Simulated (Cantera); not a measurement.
Predominance diagram of Mg at 975 K against the partial pressures of O2 and Cl2 (log10, bar). Cantera with NASA thermochemical tables; ideal gases at 1 bar, condensed phases pure. Candidates: Mg(l), MgCl2(s), MgO(s). Only these pure phases compete in this equilibrium. Not in the tables: oxide halides.

### Question
Which phase is stable at these pairs, and which metal-bearing vapour leads over it? (-3.4, -3.4); (-9.9, -6); (-14.2, -3.4); (-5.5, -5.1); (-33.8, 0); (-1.2, -9.4); (1, -4.3)

### Answer
```json
[
 {"log p(O2)": "-3.4", "log p(Cl2)": "-3.4", "phase": "MgO(s)", "chief vapour": "MgCl2", "log p (bar)": "-6.2"},
 {"log p(O2)": "-9.9", "log p(Cl2)": "-6", "phase": "MgO(s)", "chief vapour": "MgCl2", "log p (bar)": "-5.6"},
 {"log p(O2)": "-14.2", "log p(Cl2)": "-3.4", "phase": "MgCl2(s)", "chief vapour": "MgCl2", "log p (bar)": "-4.0"},
 {"log p(O2)": "-5.5", "log p(Cl2)": "-5.1", "phase": "MgO(s)", "chief vapour": "MgCl2", "log p (bar)": "-6.9"},
 {"log p(O2)": "-33.8", "log p(Cl2)": "0", "phase": "MgCl2(s)", "chief vapour": "MgCl2", "log p (bar)": "-4.0"},
 {"log p(O2)": "-1.2", "log p(Cl2)": "-9.4", "phase": "MgO(s)", "chief vapour": "MgCl2", "log p (bar)": "-13.3"},
 {"log p(O2)": "1", "log p(Cl2)": "-4.3", "phase": "MgO(s)", "chief vapour": "MgCl2", "log p (bar)": "-9.3"}
]
```
